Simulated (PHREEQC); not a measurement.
PHREEQC input (ion-association model, phreeqc.dat):

```
SOLUTION 1
  temp 25
  units mol/kgw
  pH 7 charge
  Cl 0.3
  S(6) 0.0032
  Mn(2) 0.0032
END
```

Output:

```
Initial solution 1.

-----------------------------Solution composition------------------------------

	Elements           Molality       Moles

	Cl                3.000e-01   3.000e-01
	Mn(2)             3.200e-03   3.200e-03
	S(6)              3.200e-03   3.200e-03

----------------------------Description of solution----------------------------

                                       pH  =   0.634      Charge balance
                                       pe  =   4.000
    Specific Conductance (µS/cm,  25°C)  = 96019
                        Density (g/cm³)  =   1.00280
                               Volume (L)  =   1.00860
                        Activity of water  =   0.990
                 Ionic strength (mol/kgw)  =   3.054e-01
                       Mass of water (kg)  =   1.000e+00
                 Total alkalinity (eq/kg)  =  -3.000e-01
                       Temperature (°C)  =  25.00
                  Electrical balance (eq)  =  -7.817e-17
 Percent error, 100*(Cat-|An|)/(Cat+|An|)  =  -0.00
                               Iterations  =   9
                                  Total H  = 1.113124e+02
                                  Total O  = 5.551902e+01

----------------------------Distribution of species----------------------------

                                               Log       Log       Log    mole V
   Species          Molality    Activity  Molality  Activity     Gamma  cm³/mol

   H+              2.972e-01   2.323e-01    -0.527    -0.634    -0.107      0.00
   OH-             6.414e-14   4.313e-14   -13.193   -13.365    -0.172     -3.28
   H2O             5.551e+01   9.898e-01     1.744    -0.004     0.000     18.07
Cl            3.000e-01
   Cl-             2.991e-01   2.047e-01    -0.524    -0.689    -0.165     18.55
   MnCl+           7.933e-04   5.645e-04    -3.101    -3.248    -0.148     -2.85
   MnCl2           4.702e-05   5.044e-05    -4.328    -4.297     0.031     85.89
   MnCl3-          3.996e-06   2.844e-06    -5.398    -5.546    -0.148     44.61
H(0)          7.120e-13
   H2              3.560e-13   3.820e-13   -12.449   -12.418     0.031     28.61
Mn(2)         3.200e-03
   Mn+2            2.345e-03   6.770e-04    -2.630    -3.169    -0.540    -17.14
   MnCl+           7.933e-04   5.645e-04    -3.101    -3.248    -0.148     -2.85
   MnCl2           4.702e-05   5.044e-05    -4.328    -4.297     0.031     85.89
   MnSO4           1.028e-05   1.103e-05    -4.988    -4.957     0.031     22.54
   MnCl3-          3.996e-06   2.844e-06    -5.398    -5.546    -0.148     44.61
   MnOH+           1.042e-13   7.415e-14   -12.982   -13.130    -0.148     (0)
   Mn(OH)3-        1.167e-36   8.301e-37   -35.933   -36.081    -0.148     (0)
O(0)          0.000e+00
   O2              0.000e+00   0.000e+00   -67.583   -67.553     0.031     30.40
S(6)          3.200e-03
   HSO4-           2.822e-03   2.069e-03    -2.549    -2.684    -0.135     40.74
   SO4-2           3.675e-04   9.162e-05    -3.435    -4.038    -0.603     16.48
   MnSO4           1.028e-05   1.103e-05    -4.988    -4.957     0.031     22.54

------------------------------Saturation indices-------------------------------

  Phase               SI** log IAP   log K(298 K,   1 atm)

  H2(g)            -9.32    -12.42   -3.10  H2
  H2O(g)           -1.51     -0.00    1.50  H2O
  Hausmannite     -57.48      3.55   61.03  Mn3O4
  Manganite       -22.62      2.72   25.34  MnOOH
  O2(g)           -64.66    -67.55   -2.89  O2
  Pyrochroite     -17.11     -1.91   15.20  Mn(OH)2
  Pyrolusite      -34.03      7.35   41.38  MnO2:H2O

**For a gas, SI = log10(fugacity). Fugacity = pressure * phi / 1 atm.
  For ideal gases, phi = 1.
```

This is a speciation only: nothing precipitates in the calculation. Rows of some solids may be left out of the saturation table. The pe isn't typed and stays at its default of 4, so the indices of metals, sulfur and redox gases mean little.
